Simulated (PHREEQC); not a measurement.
PHREEQC input (ion-association model, wateq4f.dat):

```
PHASES
  Fix_H+
    H+ = H+
    -log_k 0
SOLUTION 1
  temp 45
  units mol/kgw
  pH 7 charge
  Cl 0.01
  Na 0.01
END
SELECTED_OUTPUT 1
  -reset false
  -pH true
  -pe true
  -ionic_strength true
  -water true
  -totals Cl Na S Sr S(-2) S(6)
  -molalities H+ Cl- Na+ SO4-2 Sr+2 NaSO4- HSO4- H2S HS- S-2
    O2 SrOH+ OH- SrSO4
  -equilibrium_phases Celestite Mirabilite
PRINT
  -reset false
USE solution 1
EQUILIBRIUM_PHASES 1
  Fix_H+ -3 HCl 10
    -force_equality true
  Celestite 0 0.1
  Mirabilite 0 0
  O2(g) -0.68 10
END
# ... the last block is repeated for the other 16 points of pH, with NaOH or the acid as the point needs
```

Selected output (columns that matter, 17 of 17 rows; pH added in front):

```
pH	mu	Cl	Na	S	Sr	m_H+	m_Cl-	m_Na+	m_SO4-2	m_Sr+2	m_NaSO4-	m_HSO4-	m_OH-	Celestite
3	0.014034	0.011185	0.01	0.00080668	0.00080668	0.0011125	0.011185	0.009977	0.00066478	0.00075975	2.3e-05	7.1969e-05	4.4584e-11	0.099193
3.5	0.013184	0.010374	0.01	0.00077297	0.00077297	0.00035096	0.010374	0.0099762	0.00067878	0.00072602	2.3782e-05	2.3456e-05	1.4051e-10	0.099227
4	0.012916	0.010118	0.01	0.00076211	0.00076211	0.00011089	0.010118	0.009976	0.00068362	0.00071516	2.405e-05	7.4928e-06	4.4383e-10	0.099238
4.5	0.012831	0.010037	0.01	0.00075866	0.00075866	3.5059e-05	0.010037	0.0099759	0.0006852	0.00071171	2.4137e-05	2.3772e-06	1.403e-09	0.099241
5	0.012804	0.010012	0.01	0.00075756	0.00075756	1.1086e-05	0.010012	0.0099758	0.0006857	0.00071061	2.4164e-05	7.5251e-07	4.4363e-09	0.099242
5.5	0.012796	0.010004	0.01	0.00075722	0.00075722	3.5055e-06	0.010004	0.0099758	0.00068586	0.00071027	2.4173e-05	2.3804e-07	1.4028e-08	0.099243
6	0.012793	0.010001	0.01	0.00075711	0.00075711	1.1085e-06	0.010001	0.0099758	0.00068591	0.00071016	2.4176e-05	7.5284e-08	4.4361e-08	0.099243
6.5	0.012793	0.01	0.01	0.00075707	0.00075707	3.5055e-07	0.01	0.0099758	0.00068592	0.00071012	2.4177e-05	2.3808e-08	1.4028e-07	0.099243
7	0.012793	0.01	0.01	0.00075707	0.00075707	1.1085e-07	0.01	0.0099761	0.00068593	0.00071012	2.4178e-05	7.5287e-09	4.436e-07	0.099243
7.5	0.012793	0.01	0.010001	0.00075708	0.00075708	3.5055e-08	0.01	0.0099772	0.00068594	0.00071013	2.418e-05	2.3808e-09	1.4028e-06	0.099243
8	0.012797	0.01	0.010004	0.00075711	0.00075711	1.1085e-08	0.01	0.0099802	0.00068598	0.00071016	2.4188e-05	7.5288e-10	4.4361e-06	0.099243
8.5	0.012807	0.01	0.010014	0.00075723	0.00075723	3.5056e-09	0.01	0.0099898	0.00068607	0.00071028	2.4211e-05	2.3809e-10	1.4029e-05	0.099243
9	0.012838	0.01	0.010044	0.00075761	0.00075761	1.1087e-09	0.01	0.01002	0.00068638	0.00071064	2.4283e-05	7.5297e-11	4.4369e-05	0.099242
9.5	0.012939	0.01	0.01014	0.0007588	0.0007588	3.507e-10	0.01	0.010116	0.00068734	0.00071177	2.4512e-05	2.3817e-11	0.00014037	0.099241
10	0.013256	0.01	0.010445	0.00076256	0.00076256	1.1101e-10	0.01	0.010419	0.00069037	0.00071535	2.5235e-05	7.5379e-12	0.00044445	0.099237
10.5	0.014264	0.01	0.011412	0.00077423	0.00077423	3.5204e-11	0.01	0.011384	0.00069976	0.00072647	2.7533e-05	2.3897e-12	0.0014112	0.099226
11	0.017493	0.01	0.014518	0.0008095	0.0008095	1.1225e-11	0.01	0.014483	0.00072773	0.00075995	3.4872e-05	7.6113e-13	0.0045154	0.099191
```

At this temperature some constants are extrapolated from 25 °C, and those without enthalpy data are left unchanged.
